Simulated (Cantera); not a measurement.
Standard-state values (1 bar) from the NASA 1993 polynomials, evaluated with Cantera. Values are per mole of reaction as written; species without (g) are pure solids or liquids, kept so even where they would boil at 1 bar. TiO: taken at fixed stoichiometry.

**Question.** Between 300 and 3000 K, where is each reaction favourable under standard conditions?
- 2 TiO + N2O(g) ⇌ Ti2O3 + N2(g)

**Answer.** 
- 2 TiO + N2O(g) ⇌ Ti2O3 + N2(g): ΔG° is -511 kJ at 300 K and -485 kJ at 3000 K; it stays negative (K > 1). ΔH° is -508 kJ and ΔS° -8 J/K at 3000 K.
